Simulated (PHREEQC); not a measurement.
Reverse-osmosis permeate (model solution)

Synthetic water in mg/L, 25 °C, pH 5.81, pe 10.4: Na 1.42; K 2.53; Ca 0.031; Mg 0.135; Cl 3.98; S(6) as SO4 1.63; Alkalinity as HCO3 3.01; Pb 0.117; Si as SiO2 0.0335; O(0) (dissolved oxygen) 0.0211.

Valence states are taken as typed.

The numbers come from PHREEQC with the ion-association model, wateq4f.dat.

### Question
Give the saturation index SI = log(IAP/K) of Anglesite (PbSO4), Cerrusite (PbCO3), Quartz (SiO2), Pb(OH)2 (Pb(OH)2), before anything precipitates. Which could form?

### Answer
Anglesite -3.32; Cerrusite -2.00; Quartz -2.27; Pb(OH)2 -2.84. All of them are undersaturated. (pH 5.81.)

A positive SI says that a solid can form, not how fast.
